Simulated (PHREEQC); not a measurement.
Predominance of Fe at 25 °C: total Fe 3e-05 mol/kgw, in an inert sodium salt; pH is set by adding NaOH or an inert acid, and the ionic strength runs from 0.0011 to 0.020 mol/kgw over the map. No CO2 enters from the air. The second axis is log10 of total F in mol/kgw; Fe is present as Fe(3), under 0.21 atm of O2. The run lets Goethite precipitate or redissolve, and no other solid.  Each point names the form that holds most of the Fe.

The numbers come from PHREEQC with the ion-association model, wateq4f.dat.

```
log total F | pH from 2 to 12 in steps of 0.83
  -2.6 | 2 3 1 1 1 1 1 1 1 1 1 1 1
 -2.93 | 2 1 1 1 1 1 1 1 1 1 1 1 1
 -3.27 | 1 1 1 1 1 1 1 1 1 1 1 1 1
  -3.6 | 1 1 1 1 1 1 1 1 1 1 1 1 1
 -3.93 | 1 1 1 1 1 1 1 1 1 1 1 1 1
 -4.27 | 1 1 1 1 1 1 1 1 1 1 1 1 1
  -4.6 | 1 1 1 1 1 1 1 1 1 1 1 1 1
 -4.93 | 1 1 1 1 1 1 1 1 1 1 1 1 1
 -5.27 | 1 1 1 1 1 1 1 1 1 1 1 1 1
  -5.6 | 1 1 1 1 1 1 1 1 1 1 1 1 1
 -5.93 | 1 1 1 1 1 1 1 1 1 1 1 1 1
 -6.27 | 1 1 1 1 1 1 1 1 1 1 1 1 1
  -6.6 | 1 1 1 1 1 1 1 1 1 1 1 1 1
```

Key: 1 = Goethite (solid), 2 = FeF2+, 3 = FeF3 (aq).

Phases and species missing from the database can't appear, and slow reactions may keep a real system off this map. Fluoro complexes past AlF4- and FeF3 are missing from the database.
